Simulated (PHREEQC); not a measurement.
Part of a PHREEQC output (ion-association model, phreeqc.dat) (species under 1e-09 mol/kgw left out):

```
Initial solution 1.

-----------------------------Solution composition------------------------------

	Elements           Molality       Moles

	Cl                4.700e-05   4.700e-05
	K                 5.700e-02   5.700e-02
	Na                3.047e-03   3.047e-03
	P                 5.850e-02   5.850e-02

----------------------------Description of solution----------------------------

                                       pH  =   5.387      Charge balance
                                       pe  =   4.000
    Specific Conductance (µS/cm,  10°C)  = 3698
                        Density (g/cm³)  =   1.00524
                               Volume (L)  =   1.00272
                        Activity of water  =   0.998
                 Ionic strength (mol/kgw)  =   6.143e-02
                       Mass of water (kg)  =   1.000e+00
                 Total alkalinity (eq/kg)  =   1.500e-03
                       Temperature (°C)  =  10.00
                  Electrical balance (eq)  =  -3.496e-16
 Percent error, 100*(Cat-|An|)/(Cat+|An|)  =  -0.00
                               Iterations  =  11
                                  Total H  = 1.111279e+02
                                  Total O  = 5.574022e+01

----------------------------Distribution of species----------------------------

                                               Log       Log       Log    mole V
   Species          Molality    Activity  Molality  Activity     Gamma  cm³/mol

   H+              4.837e-06   4.104e-06    -5.315    -5.387    -0.071      0.00
   H2O             5.551e+01   9.980e-01     1.744    -0.001     0.000     18.02
Cl            4.700e-05
   Cl-             4.700e-05   3.782e-05    -4.328    -4.422    -0.094     17.55
K             5.700e-02
   K+              5.693e-02   4.572e-02    -1.245    -1.340    -0.095      8.56
   KHPO4-          7.030e-05   5.768e-05    -4.153    -4.239    -0.086     39.64
Na            3.047e-03
   Na+             3.043e-03   2.486e-03    -2.517    -2.604    -0.088     -2.16
   NaHPO4-         3.823e-06   3.137e-06    -5.418    -5.503    -0.086     37.41
P             5.850e-02
   H2PO4-          5.695e-02   4.673e-02    -1.245    -1.330    -0.086     33.75
   HPO4-2          1.454e-03   6.471e-04    -2.838    -3.189    -0.352      7.72
   KHPO4-          7.030e-05   5.768e-05    -4.153    -4.239    -0.086     39.64
   H3PO4           2.306e-05   2.339e-05    -4.637    -4.631     0.006     46.38
   NaHPO4-         3.823e-06   3.137e-06    -5.418    -5.503    -0.086     37.41

------------------------------Saturation indices-------------------------------

  Phase               SI** log IAP   log K(283 K,   1 atm)

  H2(g)           -18.80    -21.86   -3.05  H2
  H2O(g)           -1.91     -0.00    1.91  H2O
  Halite           -8.58     -7.03    1.56  NaCl
  O2(g)           -51.00    -53.77   -2.77  O2
  Sylvite          -6.58     -5.76    0.82  KCl

**For a gas, SI = log10(fugacity). Fugacity = pressure * phi / 1 atm.
  For ideal gases, phi = 1.
```

**Question.** What share of the P does its main species hold, and what mean charge does dissolved P carry?

**Answer.** H2PO4- holds 97 % of the P; over all its species the charge per P is -1.02.

No solid was allowed to form. Species that the database lacks are ignored. Constants without temperature data keep their 25 °C values here. Rows of some solids may be left out of the saturation table. The pe isn't typed and stays at its default of 4, so the indices of metals, sulfur and redox gases mean little. Solids whose constants lack an enthalpy keep their 25 °C log K in the table.
